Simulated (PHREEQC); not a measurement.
PHREEQC input (Pitzer model, pitzer.dat):

```
SOLUTION 1
  temp 20
  units mol/kgw
  pH 7 charge
  Cl 7.1
  Sr 2.8
  Li 1.5
END
```

Output (species under 1e-12 mol/kgw left out):

```
Initial solution 1.

-----------------------------Solution composition------------------------------

	Elements           Molality       Moles

	Cl                7.100e+00   7.100e+00
	Li                1.500e+00   1.500e+00
	Sr                2.800e+00   2.800e+00

----------------------------Description of solution----------------------------

                                       pH  =   5.838      Charge balance
                                       pe  =   4.000
    Specific Conductance (µS/cm,  20°C)  = 139322
                        Density (g/cm³)  =   1.31277
                               Volume (L)  =   1.14831
                        Activity of water  =   0.685
                 Ionic strength (mol/kgw)  =   9.900e+00
                       Mass of water (kg)  =   1.000e+00
                 Total alkalinity (eq/kg)  =   2.849e-15
                       Temperature (°C)  =  20.00
                  Electrical balance (eq)  =  -3.766e-13
 Percent error, 100*(Cat-|An|)/(Cat+|An|)  =  -0.00
                               Iterations  =   8
                         Gamma iterations  =   5
                      Osmotic coefficient  =   1.84322
                         Density of water  =   0.99820
                                  Total H  = 1.110124e+02
                                  Total O  = 5.550622e+01

----------------------------Distribution of species----------------------------

                                                    MacInnes  MacInnes
                                MacInnes       Log       Log       Log    mole V
   Species          Molality    Activity  Molality  Activity     Gamma  cm³/mol

   OH-             1.113e-07   3.227e-09    -6.954    -8.491    -1.538      9.27
   H+              1.113e-07   1.453e-06    -6.954    -5.838     1.116      0.00
   H2O             5.551e+01   6.849e-01     1.744    -0.164     0.000     18.05
Cl            7.100e+00
   Cl-             7.100e+00   5.073e+00     0.851     0.705    -0.146     20.50
Li            1.500e+00
   Li+             1.500e+00   1.550e+01     0.176     1.190     1.014      0.23
Sr            2.800e+00
   Sr+2            2.800e+00   2.615e+01     0.447     1.417     0.970      0.22

------------------------------Saturation indices-------------------------------

  Phase               SI** log IAP   log K(293 K,   1 atm)

  H2O(g)           -1.80     -0.16    1.63  H2O

**For a gas, SI = log10(fugacity). Fugacity = pressure * phi / 1 atm.
  For ideal gases, phi = 1.
```

Precipitation was switched off in this run. Species that the database lacks are ignored. Rows of some solids may be left out of the saturation table. The pe isn't typed and stays at its default of 4, so the indices of metals, sulfur and redox gases mean little.
